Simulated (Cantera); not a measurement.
What does this Cantera script print?

```python
import numpy as np
import cantera as ct

gas = ct.Solution("gri30.yaml")
gas.TPX = 1600, 1400000, {'C2H6': 0.0051, 'O2': 0.0084, 'N2': 1}
reactor = ct.IdealGasConstPressureReactor(gas, energy="off", clone=False)
net = ct.ReactorNet([reactor])
net.rtol, net.atol = 1e-08, 1e-18
show = ['C2H6', 'O2', 'N2O', 'CO', 'NO', 'C2H2', 'CH4']
times = np.geomspace(2e-06, 2, 14)

steps = ct.SolutionArray(gas, extra=["t"])
rows = []
print(f"{'t/s':>10s}{'T/K':>9s}{'P/Pa':>11s}" + "".join(f"{s:>11s}" for s in show))
for t in times:
    while net.time < t:
        t_next = net.step()
        steps.append(gas.state, t=t_next)
    rows.append([np.interp(t, steps.t, y) for y in (steps.T, steps.P, *steps(*show).X.T)])
    print(f"{t:10.3e}{rows[-1][0]:9.1f}{rows[-1][1]:11.4g}" + "".join(f"{x:11.3e}" for x in rows[-1][2:]))
rate = np.gradient(steps.T, steps.t)
print("integrator steps:", len(steps.t))
if steps.T.max() > steps.T[0] + 200:
    print(f"time of steepest temperature rise: {steps.t[rate.argmax()]:.4e} s")
gas.TPX = 1600, 1400000, {'C2H6': 0.0051, 'O2': 0.0084, 'N2': 1}
gas.equilibrate("TP")
print(f"equilibrium (TP): T = {gas.T:.1f} K  " + "  ".join(f"{s} {gas[s].X[0]:.3e}" for s in show))
```

Result:

```
       t/s      T/K       P/Pa       C2H6         O2        N2O         CO         NO       C2H2        CH4
 2.000e-06   1600.0    1.4e+06  4.920e-03  8.282e-03  6.321e-11  1.924e-07  2.807e-12  1.431e-08  7.916e-06
 5.789e-06   1600.0    1.4e+06  4.361e-03  8.198e-03  1.193e-09  1.020e-05  6.011e-10  3.606e-06  7.563e-05
 1.675e-05   1600.0    1.4e+06  2.241e-03  7.651e-03  9.057e-09  2.383e-04  9.600e-09  1.295e-04  3.926e-04
 4.849e-05   1600.0    1.4e+06  9.012e-05  4.830e-03  4.745e-08  2.788e-03  1.707e-07  1.029e-03  8.730e-04
 1.403e-04   1600.0    1.4e+06  1.956e-05  2.125e-03  6.908e-08  5.387e-03  3.760e-07  1.201e-03  7.989e-04
 4.062e-04   1600.0    1.4e+06  9.963e-06  9.749e-04  5.712e-08  6.232e-03  3.507e-07  1.036e-03  6.986e-04
 1.176e-03   1600.0    1.4e+06  4.293e-06  4.141e-04  2.894e-08  6.541e-03  2.841e-07  9.145e-04  6.669e-04
 3.403e-03   1600.0    1.4e+06  1.486e-06  1.521e-04  6.346e-09  6.614e-03  2.291e-07  8.494e-04  6.721e-04
 9.848e-03   1600.0    1.4e+06  5.580e-07  3.973e-05  6.727e-10  6.565e-03  1.889e-07  8.179e-04  6.756e-04
 2.850e-02   1600.0    1.4e+06  3.295e-07  3.094e-06  4.400e-11  6.407e-03  1.475e-07  8.116e-04  6.537e-04
 8.249e-02   1600.0    1.4e+06  2.378e-07  3.106e-09  2.697e-12  6.115e-03  8.438e-08  8.225e-04  5.894e-04
 2.388e-01   1600.0    1.4e+06  1.438e-07  1.670e-12  1.420e-12  5.907e-03  2.968e-08  8.249e-04  4.793e-04
 6.910e-01   1600.0    1.4e+06  7.687e-08  1.446e-12  1.294e-12  6.177e-03  2.225e-08  7.530e-04  3.623e-04
 2.000e+00   1600.0    1.4e+06  4.044e-08  1.207e-12  1.320e-12  6.852e-03  2.213e-08  5.255e-04  2.778e-04
integrator steps: 2162
equilibrium (TP): T = 1600.0 K  C2H6 1.018e-19  O2 8.118e-13  N2O 1.057e-12  CO 8.515e-03  NO 4.253e-09  C2H2 1.132e-14  CH4 4.535e-10
```

Computed with Cantera and GRI-Mech 3.0 (53 species, 325 reactions). The pressure lies above the range GRI-Mech 3.0 was tuned for (to about 10 atm).
